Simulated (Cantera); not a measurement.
Cantera run:

```python
import numpy as np
import cantera as ct

gas_names = """
    C3H8 CF4 C2H6 CF2 CF3 C2H4 F CHF3 F2 CH4
""".split()
cond_names = """
    C(gr)
""".split()


# ... load() reads the species with a 1 bar reference pressure and builds the phases ...
species = {s.name: s for s in load("nasa_gas.yaml", gas_names) + load("nasa_condensed.yaml", cond_names)}
# Each term lists the table entries of one substance; the one whose range holds T is used.
reactions = {
    '3 C3H8(g) + CF4(g) = 4 C2H6(g) + 2 CF2(g)':
        [(-3, ['C3H8']), (-1, ['CF4']), (4, ['C2H6']), (2, ['CF2'])],
    '4 CF3(g) = C + 3 CF4(g)':
        [(-4, ['CF3']), (1, ['C(gr)']), (3, ['CF4'])],
    'C2H4(g) + 4 F(g) + 2 CF4(g) = 4 CHF3(g)':
        [(-1, ['C2H4']), (-4, ['F']), (-2, ['CF4']), (4, ['CHF3'])],
    'F2(g) + C3H8(g) = CF2(g) + 2 CH4(g)':
        [(-1, ['F2']), (-1, ['C3H8']), (1, ['CF2']), (2, ['CH4'])],
}


def pick(names, T):
    return next(species[n] for n in names if species[n].thermo.min_temp <= T <= species[n].thermo.max_temp)


results = []
for label, terms in reactions.items():
    print(label)
    print("     T/K   dH/kJ  dS/(J/K)   dG/kJ   log10 K")
    for T in [998, 1198, 1398, 1598, 1798, 1998, 2198]:
        used = [(nu, pick(names, T)) for nu, names in terms]
        dH = sum(nu * s.thermo.h(T) for nu, s in used) / 1e6
        dS = sum(nu * s.thermo.s(T) for nu, s in used) / 1e3
        dG = dH - T * dS / 1e3
        logK = -dG * 1e6 / (ct.gas_constant * T * np.log(10))
        results.append((label, T, dH, dS, dG, logK, [s.name for _, s in used]))
        print(f"{T:8g} {dH:8.1f} {dS:8.1f} {dG:8.1f} {logK:8.2f}")
```

Output:

```
3 C3H8(g) + CF4(g) = 4 C2H6(g) + 2 CF2(g)
     T/K   dH/kJ  dS/(J/K)   dG/kJ   log10 K
     998    536.3    309.8    227.1   -11.88
    1198    531.4    305.4    165.5    -7.22
    1398    526.4    301.6    104.9    -3.92
    1598    521.4    298.2     44.9    -1.47
    1798    516.4    295.3    -14.5     0.42
    1998    511.3    292.6    -73.2     1.91
    2198    506.3    290.2   -131.5     3.13
4 CF3(g) = C + 3 CF4(g)
     T/K   dH/kJ  dS/(J/K)   dG/kJ   log10 K
     998   -914.0   -265.4   -649.1    33.97
    1198   -911.3   -263.0   -596.3    26.00
    1398   -908.5   -260.8   -543.9    20.32
    1598   -905.6   -258.9   -491.9    16.08
    1798   -902.4   -257.0   -440.3    12.79
    1998   -899.1   -255.3   -389.1    10.17
    2198   -895.7   -253.7   -338.2     8.04
C2H4(g) + 4 F(g) + 2 CF4(g) = 4 CHF3(g)
     T/K   dH/kJ  dS/(J/K)   dG/kJ   log10 K
     998  -1296.2   -376.5   -920.4    48.17
    1198  -1298.4   -378.6   -844.9    36.84
    1398  -1300.2   -380.0   -769.0    28.73
    1598  -1301.6   -380.9   -692.9    22.65
    1798  -1302.6   -381.5   -616.7    17.92
    1998  -1303.4   -381.9   -540.3    14.13
    2198  -1304.0   -382.2   -463.9    11.02
F2(g) + C3H8(g) = CF2(g) + 2 CH4(g)
     T/K   dH/kJ  dS/(J/K)   dG/kJ   log10 K
     998   -232.0    132.9   -364.6    19.08
    1198   -233.9    131.1   -391.0    17.05
    1398   -235.6    129.8   -417.0    15.58
    1598   -237.1    128.8   -442.9    14.48
    1798   -238.2    128.1   -468.6    13.61
    1998   -239.0    127.7   -494.2    12.92
    2198   -239.4    127.5   -519.7    12.35
```

Cantera with NASA thermochemical tables; ideal gases at 1 bar, condensed phases pure. Condensed species are held in their standard states even where they would react or evaporate.
